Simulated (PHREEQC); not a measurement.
3.9 g of hydrous ferric oxide (600 m²/g; 0.2 weak and 0.005 strong sites per Fe, Dzombak-Morel constants, diffuse double layer) in 1 kg of water with 0.01 mol/kgw of an inert sodium salt and 0.61 mmol/kgw CdCl2, at 25 °C; the pH is set by adding NaOH or the inert anion's acid. Oxygen is held at 0.21 atm. No CO2 enters from the air. Nothing may precipitate in this run.

Computed with PHREEQC (ion-association model, wateq4f.dat).

Question: Predict surface charge σ (C/m²), surface potential ψ (mV) at pH = 4, 6, 9, 10.

Answer: 
```
pH  surface charge σ (C/m²)  surface potential ψ (mV)
--  -----------------------  ------------------------
4                     0.235                       180
6                     0.055                       111
9                    -0.011                       -41
10                   -0.037                       -92
```
